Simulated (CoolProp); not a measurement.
A single-stage vapour-compression cycle with the fluid: evaporating at 285.15 K (dew point), condensing at 341.15 K (bubble point), superheat 8 K, subcooling 8 K, compressor efficiency 0.75, no pressure losses. The same conditions are run with several fluids, on thermodynamics alone (safety and materials aside).

Model: reference Helmholtz-energy equation of state of each fluid (R123: Younglove 1994; 1-butene: Lemmon 2005; R245fa: Akasaka 2015; R1234ze(Z): Akasaka 2019; sulfur dioxide: Gao 2016; R11: Jacobsen 1992), in CoolProp.

```
fluid           cooling COP  pressure ratio  discharge temperature (K)  refrigerating effect (kJ/kg)  volumetric capacity (kJ/m³)
--------------  -----------  --------------  -------------------------  ----------------------------  ---------------------------
R123                   3.24            6.50                      357.4                             ?                          468
1-butene               3.14            4.67                          ?                           273                         1310
R245fa                 3.13            6.45                      351.4                           141                          718
R1234ze(Z)             3.19            5.77                      360.1                           158                          857
sulfur dioxide         3.16            5.44                      446.6                           307                         2100
R11                    3.33            5.91                          ?                           147                          559
```

Q: Some entries are withheld; supply them.

A: 
- R123, refrigerating effect (kJ/kg): 132
- 1-butene, discharge temperature (K): 357.7
- R11, discharge temperature (K): 372.3
